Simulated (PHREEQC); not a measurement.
Na3PO4 is added in steps, without added water, to 1 kg of water holding 0.04 mol HF, 0.00014 mol NaF and 7.4e-07 mol H4SiO4, at 25 °C. Oxygen is held at 0.21 atm. The system is closed to CO2. The run lets SiO2(a) precipitate or redissolve, and no other solid.

Base run: PHREEQC, ion-association model, phreeqc.dat. Each further column changes one thing. The table gives F- (mol/kgw).

```json
[
 {"Na3PO4 added (mol)": "0", "base": "0.00489", "diluted 5-fold with water": "0.00207", "NaF from 0.00014 to 2.8e-05 mol/kgw": "0.00484", "HF from 0.04 to 0.4 mol/kgw": "0.0117", "no solid may form": "0.00489"},
 {"Na3PO4 added (mol)": "0.01", "base": "0.0201", "diluted 5-fold with water": "0.00794", "NaF from 0.00014 to 2.8e-05 mol/kgw": "0.0200", "HF from 0.04 to 0.4 mol/kgw": "0.0190", "no solid may form": "0.0201"},
 {"Na3PO4 added (mol)": "0.02", "base": "0.0389", "diluted 5-fold with water": "0.00787", "NaF from 0.00014 to 2.8e-05 mol/kgw": "0.0388", "HF from 0.04 to 0.4 mol/kgw": "0.0282", "no solid may form": "0.0389"},
 {"Na3PO4 added (mol)": "0.03", "base": "0.0390", "diluted 5-fold with water": "0.00781", "NaF from 0.00014 to 2.8e-05 mol/kgw": "0.0389", "HF from 0.04 to 0.4 mol/kgw": "0.0385", "no solid may form": "0.0390"},
 {"Na3PO4 added (mol)": "0.04", "base": "0.0388", "diluted 5-fold with water": "0.00776", "NaF from 0.00014 to 2.8e-05 mol/kgw": "0.0386", "HF from 0.04 to 0.4 mol/kgw": "0.0497", "no solid may form": "0.0388"},
 {"Na3PO4 added (mol)": "0.05", "base": "0.0385", "diluted 5-fold with water": "0.00772", "NaF from 0.00014 to 2.8e-05 mol/kgw": "0.0384", "HF from 0.04 to 0.4 mol/kgw": "0.0617", "no solid may form": "0.0385"},
 {"Na3PO4 added (mol)": "0.06", "base": "0.0383", "diluted 5-fold with water": "0.00767", "NaF from 0.00014 to 2.8e-05 mol/kgw": "0.0382", "HF from 0.04 to 0.4 mol/kgw": "0.0746", "no solid may form": "0.0383"},
 {"Na3PO4 added (mol)": "0.07", "base": "0.0381", "diluted 5-fold with water": "0.00763", "NaF from 0.00014 to 2.8e-05 mol/kgw": "0.0380", "HF from 0.04 to 0.4 mol/kgw": "0.0883", "no solid may form": "0.0381"},
 {"Na3PO4 added (mol)": "0.08", "base": "0.0379", "diluted 5-fold with water": "0.00759", "NaF from 0.00014 to 2.8e-05 mol/kgw": "0.0378", "HF from 0.04 to 0.4 mol/kgw": "0.103", "no solid may form": "0.0379"}
]
```

SiF6-2 is the database's only silicon fluoride.
